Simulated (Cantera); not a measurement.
Cantera run:

```python
import numpy as np
import cantera as ct

gas_names = [...]  # 151 gases of nasa_gas.yaml made of C, H, N, O, Si
cond_names = """
    C(gr) C6H6(L) C7H8(L) C8H18(L),n-octa H2O(s) H2O(L) Si(cr) Si(L) SiC(b) SiO2(Lqz) SiO2(hqz) SiO2(L)
    Si2N2O(s) Si3N4(a)
""".split()


# ... load() reads the species with a 1 bar reference pressure and builds the phases ...
atoms = {
    'Si2H6': {'Si': 2, 'H': 6},
    'CO2': {'C': 1, 'O': 2},
    'N2': {'N': 2},
}
top_T = {'C(gr)': 4500, 'SiC(b)': 3050, 'Si2N2O(s)': 2100, 'Si3N4(a)': 2400}  # K; cautious upper limits of use, not melting points


# ... equilibrate(T, P, feed) seeds the gas with the atoms and calls Mixture.equilibrate('TP', solver="vcs", rtol=1e-11, max_steps=5000) ...
results = []
P = 1333.22  # Pa
for T in [700, 800, 900, 1000, 1100, 1200, 1300, 1400, 1500, 1600, 1700]:
    for m in [3.8, 4.6, 5.5, 6.5, 7.8, 9.3, 11, 13, 16, 19, 22, 27, 32]:
        feed = {'Si2H6': 1, 'CO2': 0.54, 'N2': m}  # mol
        mix = equilibrate(T, P, feed)
        results.append((T, P, feed, dict(zip(mix.species_names, mix.species_moles))))

for T, P, feed, n in results:
    print(f"{T:7g} {feed['N2']:10.4g}  " + (" + ".join(c for c in cond_names if n.get(c, 0) > 1e-12) or "gas only"))
```

Output:

```
    700        3.8  C(gr) + SiO2(Lqz) + Si2N2O(s)
    700        4.6  C(gr) + SiO2(Lqz) + Si2N2O(s)
    700        5.5  C(gr) + SiO2(Lqz) + Si2N2O(s)
    700        6.5  C(gr) + SiO2(Lqz) + Si2N2O(s)
    700        7.8  C(gr) + SiO2(Lqz) + Si2N2O(s)
    700        9.3  C(gr) + SiO2(Lqz) + Si2N2O(s)
    700         11  C(gr) + SiO2(Lqz) + Si2N2O(s)
    700         13  C(gr) + SiO2(Lqz) + Si2N2O(s)
    700         16  C(gr) + SiO2(Lqz) + Si2N2O(s)
    700         19  C(gr) + SiO2(Lqz) + Si2N2O(s)
    700         22  C(gr) + SiO2(Lqz) + Si2N2O(s)
    700         27  C(gr) + SiO2(Lqz) + Si2N2O(s)
    700         32  C(gr) + SiO2(Lqz) + Si2N2O(s)
    800        3.8  C(gr) + SiO2(Lqz) + Si2N2O(s)
    800        4.6  C(gr) + SiO2(Lqz) + Si2N2O(s)
    800        5.5  C(gr) + SiO2(Lqz) + Si2N2O(s)
    800        6.5  C(gr) + SiO2(Lqz) + Si2N2O(s)
    800        7.8  C(gr) + SiO2(Lqz) + Si2N2O(s)
    800        9.3  C(gr) + SiO2(Lqz) + Si2N2O(s)
    800         11  C(gr) + SiO2(Lqz) + Si2N2O(s)
    800         13  C(gr) + SiO2(Lqz) + Si2N2O(s)
    800         16  C(gr) + SiO2(Lqz) + Si2N2O(s)
    800         19  C(gr) + SiO2(Lqz) + Si2N2O(s)
    800         22  C(gr) + SiO2(Lqz) + Si2N2O(s)
    800         27  C(gr) + SiO2(Lqz) + Si2N2O(s)
    800         32  C(gr) + SiO2(Lqz) + Si2N2O(s)
    900        3.8  C(gr) + SiO2(hqz) + Si2N2O(s)
    900        4.6  C(gr) + SiO2(hqz) + Si2N2O(s)
    900        5.5  C(gr) + SiO2(hqz) + Si2N2O(s)
    900        6.5  C(gr) + SiO2(hqz) + Si2N2O(s)
    900        7.8  C(gr) + SiO2(hqz) + Si2N2O(s)
    900        9.3  C(gr) + SiO2(hqz) + Si2N2O(s)
    900         11  C(gr) + SiO2(hqz) + Si2N2O(s)
    900         13  C(gr) + SiO2(hqz) + Si2N2O(s)
    900         16  C(gr) + SiO2(hqz) + Si2N2O(s)
    900         19  C(gr) + SiO2(hqz) + Si2N2O(s)
    900         22  C(gr) + SiO2(hqz) + Si2N2O(s)
    900         27  C(gr) + SiO2(hqz) + Si2N2O(s)
    900         32  C(gr) + SiO2(hqz) + Si2N2O(s)
   1000        3.8  C(gr) + SiO2(hqz) + Si2N2O(s)
   1000        4.6  C(gr) + SiO2(hqz) + Si2N2O(s)
   1000        5.5  C(gr) + SiO2(hqz) + Si2N2O(s)
   1000        6.5  C(gr) + SiO2(hqz) + Si2N2O(s)
   1000        7.8  C(gr) + SiO2(hqz) + Si2N2O(s)
   1000        9.3  C(gr) + SiO2(hqz) + Si2N2O(s)
   1000         11  C(gr) + Si2N2O(s)
   1000         13  C(gr) + Si2N2O(s)
   1000         16  C(gr) + Si2N2O(s)
   1000         19  C(gr) + Si2N2O(s)
   1000         22  C(gr) + Si2N2O(s)
   1000         27  C(gr) + Si2N2O(s)
   1000         32  C(gr) + Si2N2O(s)
   1100        3.8  C(gr) + Si2N2O(s)
   1100        4.6  C(gr) + Si2N2O(s)
   1100        5.5  C(gr) + Si2N2O(s)
   1100        6.5  C(gr) + Si2N2O(s)
   1100        7.8  C(gr) + Si2N2O(s)
   1100        9.3  C(gr) + Si2N2O(s)
   1100         11  C(gr) + Si2N2O(s)
   1100         13  C(gr) + Si2N2O(s)
   1100         16  C(gr) + Si2N2O(s)
   1100         19  C(gr) + Si2N2O(s)
   1100         22  C(gr) + Si2N2O(s)
   1100         27  C(gr) + Si2N2O(s)
   1100         32  C(gr) + Si2N2O(s)
   1200        3.8  C(gr) + Si2N2O(s)
   1200        4.6  C(gr) + Si2N2O(s)
   1200        5.5  C(gr) + Si2N2O(s)
   1200        6.5  C(gr) + Si2N2O(s)
   1200        7.8  C(gr) + Si2N2O(s)
   1200        9.3  C(gr) + Si2N2O(s)
   1200         11  C(gr) + Si2N2O(s)
   1200         13  C(gr) + Si2N2O(s)
   1200         16  C(gr) + Si2N2O(s)
   1200         19  C(gr) + Si2N2O(s)
   1200         22  C(gr) + Si2N2O(s)
   1200         27  C(gr) + Si2N2O(s)
   1200         32  C(gr) + Si2N2O(s)
   1300        3.8  C(gr) + Si2N2O(s)
   1300        4.6  C(gr) + Si2N2O(s)
   1300        5.5  C(gr) + Si2N2O(s)
   1300        6.5  C(gr) + Si2N2O(s)
   1300        7.8  C(gr) + Si2N2O(s)
   1300        9.3  C(gr) + Si2N2O(s)
   1300         11  C(gr) + Si2N2O(s)
   1300         13  C(gr) + Si2N2O(s)
   1300         16  C(gr) + Si2N2O(s)
   1300         19  C(gr) + Si2N2O(s)
   1300         22  C(gr) + Si2N2O(s)
   1300         27  C(gr) + Si2N2O(s)
   1300         32  C(gr) + Si2N2O(s)
   1400        3.8  C(gr) + Si2N2O(s)
   1400        4.6  C(gr) + Si2N2O(s)
   1400        5.5  C(gr) + Si2N2O(s)
   1400        6.5  C(gr) + Si2N2O(s)
   1400        7.8  C(gr) + Si2N2O(s)
   1400        9.3  C(gr) + Si2N2O(s)
   1400         11  C(gr) + Si2N2O(s)
   1400         13  C(gr) + Si2N2O(s)
   1400         16  C(gr) + Si2N2O(s)
   1400         19  C(gr) + Si2N2O(s)
   1400         22  C(gr) + Si2N2O(s)
   1400         27  C(gr) + Si2N2O(s)
   1400         32  C(gr) + Si2N2O(s)
   1500        3.8  C(gr) + SiC(b) + Si2N2O(s)
   1500        4.6  C(gr) + SiC(b) + Si2N2O(s)
   1500        5.5  C(gr) + SiC(b) + Si2N2O(s)
   1500        6.5  C(gr) + SiC(b) + Si2N2O(s)
   1500        7.8  SiC(b) + Si2N2O(s)
   1500        9.3  SiC(b) + Si2N2O(s)
   1500         11  SiC(b) + Si2N2O(s)
   1500         13  SiC(b) + Si2N2O(s)
   1500         16  SiC(b) + Si2N2O(s)
   1500         19  SiC(b) + Si2N2O(s)
   1500         22  SiC(b) + Si2N2O(s)
   1500         27  SiC(b) + Si2N2O(s)
   1500         32  SiC(b) + Si2N2O(s)
   1600        3.8  SiC(b) + Si2N2O(s)
   1600        4.6  SiC(b) + Si2N2O(s)
   1600        5.5  SiC(b) + Si2N2O(s)
   1600        6.5  SiC(b) + Si2N2O(s)
   1600        7.8  SiC(b) + Si2N2O(s)
   1600        9.3  SiC(b) + Si2N2O(s)
   1600         11  SiC(b) + Si2N2O(s)
   1600         13  SiC(b) + Si2N2O(s)
   1600         16  SiC(b) + Si2N2O(s)
   1600         19  SiC(b) + Si2N2O(s)
   1600         22  SiC(b) + Si2N2O(s)
   1600         27  SiC(b) + Si2N2O(s)
   1600         32  SiC(b) + Si2N2O(s)
   1700        3.8  SiC(b) + Si2N2O(s)
   1700        4.6  SiC(b) + Si2N2O(s)
   1700        5.5  SiC(b) + Si2N2O(s)
   1700        6.5  SiC(b) + Si2N2O(s)
   1700        7.8  SiC(b) + Si2N2O(s)
   1700        9.3  SiC(b) + Si2N2O(s)
   1700         11  SiC(b) + Si2N2O(s)
   1700         13  SiC(b) + Si2N2O(s)
   1700         16  SiC(b) + Si2N2O(s)
   1700         19  SiC(b) + Si2N2O(s)
   1700         22  SiC(b) + Si2N2O(s)
   1700         27  SiC(b) + Si2N2O(s)
   1700         32  SiC(b) + Si2N2O(s)
```

Method: chemical equilibrium by Gibbs-energy minimisation in Cantera with the NASA 1993 tables (ideal gas, pure condensed phases). The feed counts by its element totals alone. N2 is the only nitrogen source here; it is nearly inert below about 1500 K, so the nitride shown seldom forms there in practice. Mutual solubility and eutectic melting of coexisting phases are not modelled.
